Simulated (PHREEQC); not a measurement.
PHREEQC input (Pitzer model, pitzer.dat):

```
SOLUTION 1
  temp 25
  units mg/kgw
  pH 2.03
  Na 2360
  K 23.9
  Ca 0.228
  Mg 90.2
  Cl 573
  S(6) 5540 as SO4
END
```

Output (species under 1e-08 mol/kgw left out):

```
Initial solution 1.

-----------------------------Solution composition------------------------------

	Elements           Molality       Moles

	Ca                5.689e-06   5.689e-06
	Cl                1.616e-02   1.616e-02
	K                 6.113e-04   6.113e-04
	Mg                3.711e-03   3.711e-03
	Na                1.027e-01   1.027e-01
	S(6)              5.767e-02   5.767e-02

----------------------------Description of solution----------------------------

                                       pH  =   2.030
                                       pe  =   4.000
    Specific Conductance (µS/cm,  25°C)  = 14161
                        Density (g/cm³)  =   1.00423
                               Volume (L)  =   1.00436
                        Activity of water  =   0.997
                 Ionic strength (mol/kgw)  =   1.686e-01
                       Mass of water (kg)  =   1.000e+00
                 Total alkalinity (eq/kg)  =  -2.694e-02
                       Temperature (°C)  =  25.00
                  Electrical balance (eq)  =   6.141e-03
 Percent error, 100*(Cat-|An|)/(Cat+|An|)  =   2.54
                               Iterations  =  12
                         Gamma iterations  =   4
                      Osmotic coefficient  =   0.84443
                         Density of water  =   0.99704
                                  Total H  = 1.110394e+02
                                  Total O  = 5.573690e+01

----------------------------Distribution of species----------------------------

                                                    MacInnes  MacInnes
                                MacInnes       Log       Log       Log    mole V
   Species          Molality    Activity  Molality  Activity     Gamma  cm³/mol

   H+              1.324e-02   9.333e-03    -1.878    -2.030    -0.152      0.00
   H2O             5.551e+01   9.971e-01     1.744    -0.001     0.000     18.07
Ca            5.689e-06
   Ca+2            5.689e-06   1.063e-06    -5.245    -5.973    -0.728    -17.27
Cl            1.616e-02
   Cl-             1.616e-02   1.179e-02    -1.791    -1.928    -0.137     18.42
K             6.113e-04
   K+              6.113e-04   4.357e-04    -3.214    -3.361    -0.147      9.31
Mg            3.711e-03
   Mg+2            3.711e-03   8.376e-04    -2.430    -3.077    -0.646    -20.98
Na            1.027e-01
   Na+             1.027e-01   7.470e-02    -0.989    -1.127    -0.138     -0.98
S(6)          5.767e-02
   SO4-2           4.397e-02   1.138e-02    -1.357    -1.944    -0.587     16.31
   HSO4-           1.370e-02   1.012e-02    -1.863    -1.995    -0.132     40.62

------------------------------Saturation indices-------------------------------

  Phase               SI** log IAP   log K(298 K,   1 atm)

  Arcanite         -6.79     -8.67   -1.88  K2SO4
  Bischofite      -11.53     -6.94    4.59  MgCl2:6H2O
  Brucite         -16.13    -27.01  -10.88  Mg(OH)2
  Carnallite      -16.65    -12.23    4.42  KMgCl3:6H2O
  Epsomite         -3.18     -5.03   -1.85  MgSO4:7H2O
  Glaserite       -11.29    -15.10   -3.80  NaK3(SO4)2
  Glauberite       -6.76    -12.11   -5.35  Na2Ca(SO4)2
  Goergeyite      -18.88    -48.25  -29.37  K2Ca5(SO4)6H2O
  Gypsum           -3.32     -7.92   -4.60  CaSO4:2H2O
  H2O(g)           -1.50     -0.00    1.50  H2O
  Halite           -4.64     -3.06    1.58  NaCl
  Hexahydrite      -3.46     -5.03   -1.57  MgSO4:6H2O
  Kainite         -10.12    -10.31   -0.19  KMgClSO4:3H2O
  Kieserite        -4.75     -5.02   -0.27  MgSO4:H2O
  Leonhardite      -4.14     -5.03   -0.89  MgSO4:4H2O
  Leonite          -9.71    -13.69   -3.98  K2Mg(SO4)2:4H2O
  MgCl2_2H2O      -21.49     -6.94   14.56  MgCl2:2H2O
  MgCl2_4H2O      -13.92     -6.94    6.98  MgCl2:4H2O
  Mirabilite       -2.97     -4.21   -1.24  Na2SO4:10H2O
  Misenite        -41.87    -52.67  -10.81  K8H6(SO4)7
  Pentahydrite     -3.74     -5.03   -1.28  MgSO4:5H2O
  Polyhalite      -15.78    -29.52  -13.74  K2MgCa2(SO4)4:2H2O
  Portlandite     -24.72    -29.91   -5.19  Ca(OH)2
  Schoenite        -9.37    -13.69   -4.33  K2Mg(SO4)2:6H2O
  Sylvite          -6.19     -5.29    0.90  KCl
  Syngenite       -10.15    -16.58   -6.43  K2Ca(SO4)2:H2O
  Thenardite       -3.90     -4.20   -0.30  Na2SO4

**For a gas, SI = log10(fugacity). Fugacity = pressure * phi / 1 atm.
  For ideal gases, phi = 1.
```

This is a speciation only: nothing precipitates in the calculation. Rows of some solids may be left out of the saturation table. The pe isn't typed and stays at its default of 4, so the indices of metals, sulfur and redox gases mean little.
